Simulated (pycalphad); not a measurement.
## The Cu-Mg system

Source of the numbers: pycalphad with the COST 507 light-alloy database (1999); pressure 1 atm. No gas phase is included, though pure Mg would boil below 1600 K. The database dates from 1999; later assessments differ in places, in temperatures and in the compounds included. Kinetics are ignored, which matters at the lower temperatures.

Phases 1 to 3 are ordered by rising Mg content. The map covers 350 K to 1600 K; reactions that its mapper missed or could not classify are not listed.

```csv
reaction on cooling,T (K),Mg in phase 1 (wt.%),Mg in phase 2 (wt.%),Mg in phase 3 (wt.%)
liquid → fcc + LAVES_C15,[?],2.8,[?],14.8
liquid → LAVES_C15 + CUMG2,[?],17.5,[?],43.3
liquid → CUMG2 + hcp,759.7,43.3,66.5,99.87
```

Q: Fill in the missing entries.

A: 
- liquid → fcc + LAVES_C15, T (K): 998.6
- liquid → fcc + LAVES_C15, Mg in phase 2 (wt.%): 9.2
- liquid → LAVES_C15 + CUMG2, T (K): 825.5
- liquid → LAVES_C15 + CUMG2, Mg in phase 2 (wt.%): 36.0

Database names, with the compositions (at.%) that they take in these runs: LAVES_C15: Cu 64-69 Mg 31-36; CUMG2: Mg 67 Cu 33.
